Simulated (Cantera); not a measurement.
Predominance diagram of Cu at 802 °C against the partial pressures of O2 and H2O (log10, bar). Standard-state values (1 bar) from the NASA 1993 polynomials, evaluated with Cantera. Candidates: Cu(s), CuO(s), Cu(OH)2(s), Cu2O(s). Only these pure phases compete in this equilibrium. 

Q: Which phase is stable at these pairs, and which metal-bearing vapour leads over it? (-7, -10.7); (-0.9, -6); (-4.3, -8.3); (-7, -13); (-11.3, -13); (-11.3, -20); (-14.8, -17.7)

A: 
```
log p(O2)  log p(H2O)    phase  chief vapour  log p (bar)
---------  ----------  -------  ------------  -----------
-7              -10.7  Cu2O(s)            Cu        -10.0
-0.9               -6   CuO(s)            Cu        -12.1
-4.3             -8.3  Cu2O(s)            Cu        -10.7
-7                -13  Cu2O(s)            Cu        -10.0
-11.3             -13    Cu(s)            Cu         -9.6
-11.3             -20    Cu(s)            Cu         -9.6
-14.8           -17.7    Cu(s)            Cu         -9.6
```
